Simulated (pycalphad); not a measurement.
An equivalent pycalphad script:

```python
from pycalphad import Database, equilibrium, calculate, variables as v
import numpy as np
db = Database('COST507.tdb')
comps = ['AL', 'SI', 'C', 'VA']
phases = ['AL4C3', 'AL4SIC4', 'AL8SIC7', 'CSI', 'DIAMOND_A4', 'FCC_A1', 'GRAPHITE', 'LIQUID']
eq = equilibrium(db, comps, phases, {v.X('SI'): 0.0137, v.X('C'): 0.0155, v.T: np.arange(1850, 499, -50), v.P: 101325, v.N: 1}, output=['HM', 'SM'])
```

All values are pycalphad results on the COST 507 light-alloy database (1999) (1 atm), not direct measurements. The data set is of 1999 and partly superseded. Phase fractions are per mole of atoms.

Results at three of the temperatures:

```
T = 1700.00 K, P = 101325 Pa, N = 1 mol of atoms
G = -100904 J/mol, H = 51942 J/mol, S = 89.91 J/(mol K)  (SER reference)
chemical potentials (J/mol): Al -100850, Si -141758, C -68158
phase             fraction      x(Al)      x(Si)       x(C)
LIQUID              0.9667     0.9846     0.0141     0.0013
AL4C3               0.0333     0.5708   0.000644     0.4286
```

```
T = 1500.00 K, P = 101325 Pa, N = 1 mol of atoms
G = -83330 J/mol, H = 45363 J/mol, S = 85.80 J/(mol K)  (SER reference)
chemical potentials (J/mol): Al -83104, Si -116679, C -68026
phase             fraction      x(Al)      x(Si)       x(C)
LIQUID              0.9641     0.9857     0.0142   0.000119
AL4C3               0.0359     0.5709   0.000576     0.4286
```

```
T = 900.00 K, P = 101325 Pa, N = 1 mol of atoms
G = -36473 J/mol, H = 17437 J/mol, S = 59.90 J/(mol K)  (SER reference)
chemical potentials (J/mol): Al -35904, Si -35817, C -72668
phase             fraction      x(Al)      x(Si)       x(C)
FCC_A1              0.8364     0.9943     0.0057   1.17e-12
LIQUID              0.1281     0.9476     0.0524   1.45e-10
AL8SIC7             0.0354     0.5000     0.0625     0.4375
```

Changes of the phase set, refined by bisection:

```
T (K)                    phases above                  phases below
-------  ----------------------------  ----------------------------
993.9                  AL4C3 + liquid      AL4C3 + AL8SIC7 + liquid
965.3        AL4C3 + AL8SIC7 + liquid              AL8SIC7 + liquid
926.1                AL8SIC7 + liquid        AL8SIC7 + fcc + liquid
877.7          AL8SIC7 + fcc + liquid        AL4SIC4 + fcc + liquid
875.0          AL4SIC4 + fcc + liquid                 AL4SIC4 + fcc
804.6                   AL4SIC4 + fcc  AL4SIC4 + diamond (Si) + fcc
698 ± 1  AL4SIC4 + diamond (Si) + fcc  AL8SIC7 + diamond (Si) + fcc
```

Database names, with the compositions (at.%) that they take in these runs: AL4C3: Al 57 C 43; AL8SIC7: Al 50 C 44 Si 6; AL4SIC4: Al 44 C 44 Si 11. FCC_A1 is fcc.
